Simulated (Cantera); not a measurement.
Source: NASA polynomial tables (part measured, part estimated), evaluated in Cantera. Values are per mole of reaction as written; species without (g) are pure solids or liquids, kept so even where they would boil at 1 bar.

Question: Between 573 and 948 K, where is each reaction favourable under standard conditions?
- 10 C + Fe2O3 + 7 O(g) → 2 Fe(CO)5(g)
- Fe2(SO4)3 → 3 SO2(g) + 2 Fe + 2 O3(g)

Answer: 
- 10 C + Fe2O3 + 7 O(g) → 2 Fe(CO)5(g): ΔG° is -2148 kJ at 573 K and -1992 kJ at 948 K; it stays negative (K > 1). ΔH° is -2399 kJ and ΔS° -429 J/K at 948 K.
- Fe2(SO4)3 → 3 SO2(g) + 2 Fe + 2 O3(g): ΔG° is 1423 kJ at 573 K and 1074 kJ at 948 K; it stays positive (K < 1). ΔH° is 1947 kJ and ΔS° 921 J/K at 948 K.
